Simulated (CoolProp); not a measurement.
A single-stage vapour-compression cycle with the fluid: evaporating at 295.15 K (dew point), condensing at 321.15 K (bubble point), superheat 10 K, subcooling 0 K, compressor efficiency 0.85, no pressure losses. The same conditions are run with several fluids, on thermodynamics alone (safety and materials aside).

Values from CoolProp's reference Helmholtz-energy equation of state of each fluid (propyne: Polt 1992; 1-butene: Lemmon 2005; carbonyl sulfide: Lemmon 2006; R115: Lemmon 2016; C3F8 (R218): Lemmon 2006; sulfur dioxide: Gao 2016). The equations of Platzer and Polt are older, rougher fits.

```tsv
fluid	cooling COP	pressure ratio	discharge temperature (K)	refrigerating effect (kJ/kg)	volumetric capacity (kJ/m³)
propyne	8.61	2.02	342.7	424	3930
1-butene	8.64	2.09	333.2	319	2060
carbonyl sulfide	8.11	1.83	352.7	220	7190
R115	7.45	1.90	328.8	74.4	4540
C3F8 (R218)	6.89	1.93	325.6	55.3	4020
sulfur dioxide	8.57	2.25	368.6	330	3130
```
